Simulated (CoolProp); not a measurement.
The fluid at 388.39 K and 0.217 MPa is throttled through a valve to 0.101 MPa with no heat exchange. The same conditions are run with several fluids, on thermodynamics alone (safety and materials aside).

Values from CoolProp's reference Helmholtz-energy equation of state of each fluid (cyclohexane: Zhou 2014; R114: Platzer 1990; c-C4F8 (RC318): Platzer 1990; sulfur dioxide: Gao 2016; R1234ze(E): Thol 2016). The equations of Platzer and Polt are older, rougher fits.

Task: Rank cyclohexane, R114, c-C4F8 (RC318), sulfur dioxide, R1234ze(E) by temperature change (K), highest first.

Result: c-C4F8 (RC318) (-0.9), R1234ze(E) (-1.1), R114 (-1.2), sulfur dioxide (-1.9), cyclohexane (-2.4)

```tsv
fluid	final density (kg/m³)
cyclohexane	2.72
R114	5.44
c-C4F8 (RC318)	6.35
sulfur dioxide	2.03
R1234ze(E)	3.61
```
